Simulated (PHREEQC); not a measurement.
PHREEQC input (ion-association model, wateq4f.dat):

```
SOLUTION 1
  temp 10
  units mmol/kgw
  pH 7 charge
  Cl 69
  Cu(2) 34
  K 1
END
```

Output (species under 1e-08 mol/kgw left out):

```
Initial solution 1.

-----------------------------Solution composition------------------------------

	Elements           Molality       Moles

	Cl                6.900e-02   6.900e-02
	Cu(2)             3.400e-02   3.400e-02
	K                 1.000e-03   1.000e-03

----------------------------Description of solution----------------------------

                                       pH  =   4.657      Charge balance
                                       pe  =   4.000
                        Activity of water  =   0.998
                 Ionic strength (mol/kgw)  =   1.007e-01
                       Mass of water (kg)  =   1.000e+00
                 Total alkalinity (eq/kg)  =   5.250e-15
                       Temperature (°C)  =  10.00
                  Electrical balance (eq)  =   1.048e-14
 Percent error, 100*(Cat-|An|)/(Cat+|An|)  =   0.00
                               Iterations  =  10
                                  Total H  = 1.110125e+02
                                  Total O  = 5.550624e+01

----------------------------Distribution of species----------------------------

                                               Log       Log       Log    mole V
   Species          Molality    Activity  Molality  Activity     Gamma  cm³/mol

   H+              2.659e-05   2.203e-05    -4.575    -4.657    -0.082      0.00
   H2O             5.551e+01   9.983e-01     1.744    -0.001     0.000     18.02
Cl            6.900e-02
   Cl-             6.784e-02   5.212e-02    -1.169    -1.283    -0.114     (0)
   CuCl+           1.120e-03   8.662e-04    -2.951    -3.062    -0.112     (0)
   CuCl2           1.997e-05   2.044e-05    -4.700    -4.690     0.010     (0)
Cu(2)         3.400e-02
   Cu+2            3.283e-02   1.338e-02    -1.484    -1.874    -0.390     (0)
   CuCl+           1.120e-03   8.662e-04    -2.951    -3.062    -0.112     (0)
   CuCl2           1.997e-05   2.044e-05    -4.700    -4.690     0.010     (0)
   Cu2(OH)2+2      8.813e-06   3.354e-06    -5.055    -5.474    -0.420     (0)
   CuOH+           7.843e-06   6.064e-06    -5.105    -5.217    -0.112     (0)
   Cu(OH)2         5.611e-07   5.742e-07    -6.251    -6.241     0.010     (0)
K             1.000e-03
   K+              1.000e-03   7.683e-04    -3.000    -3.114    -0.114     (0)

------------------------------Saturation indices-------------------------------

  Phase               SI** log IAP   log K(283 K,   1 atm)

  Atacamite         0.87      8.94    8.07  Cu2(OH)3Cl
  Cu(OH)2          -1.79      7.44    9.23  Cu(OH)2
  H2(g)           -17.31    -20.40   -3.08  H2
  H2O(g)           -1.92     -0.00    1.92  H2O
  Melanothallite   -8.65     -4.44    4.21  CuCl2
  O2(g)           -53.92    -56.69   -2.77  O2
  Tenorite         -0.77      7.44    8.21  CuO

**For a gas, SI = log10(fugacity). Fugacity = pressure * phi / 1 atm.
  For ideal gases, phi = 1.
```

No solid was allowed to form. Saturation is exceeded, for instance for Atacamite; the values hold only as long as no solid forms. Constants without temperature data keep their 25 °C values here. Rows of some solids may be left out of the saturation table. The pe isn't typed and stays at its default of 4, so the indices of metals, sulfur and redox gases mean little. Solids whose constants lack an enthalpy keep their 25 °C log K in the table.
